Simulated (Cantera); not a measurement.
Standard-state values (1 bar) from the NASA 1993 polynomials, evaluated with Cantera. Values are per mole of reaction as written; species without (g) are pure solids or liquids, kept so even where they would boil at 1 bar. NbO: taken at fixed stoichiometry.

NbO₂ + 4 N(g) → 2 N₂O(g) + Nb

| T (K) | ΔH° (kJ) | ΔS° (J/K) | ΔG° (kJ) | log10 K |
|---|---|---|---|---|
| 300 | -932.6 | -191.5 | -875.2 | 152.38 |
| 1348 | -969.0 | -243.7 | -640.5 | 24.82 |
| 1373 | (withheld) | (withheld) | (withheld) | (withheld) |
| 1398 | -970.0 | -244.4 | -628.3 | 23.48 |
| 1423 | (withheld) | (withheld) | (withheld) | (withheld) |
| 1448 | -971.0 | -245.1 | -616.1 | 22.22 |
| 1473 | (withheld) | (withheld) | (withheld) | (withheld) |
| 1498 | -971.9 | -245.7 | -603.8 | 21.05 |

What belongs in the gaps?


- 1373, ΔH° (kJ): -969.5
- 1373, ΔS° (J/K): -244.0
- 1373, ΔG° (kJ): -634.4
- 1373, log10 K: 24.14
- 1423, ΔH° (kJ): -970.5
- 1423, ΔS° (J/K): -244.8
- 1423, ΔG° (kJ): -622.2
- 1423, log10 K: 22.84
- 1473, ΔH° (kJ): -971.4
- 1473, ΔS° (J/K): -245.4
- 1473, ΔG° (kJ): -609.9
- 1473, log10 K: 21.63
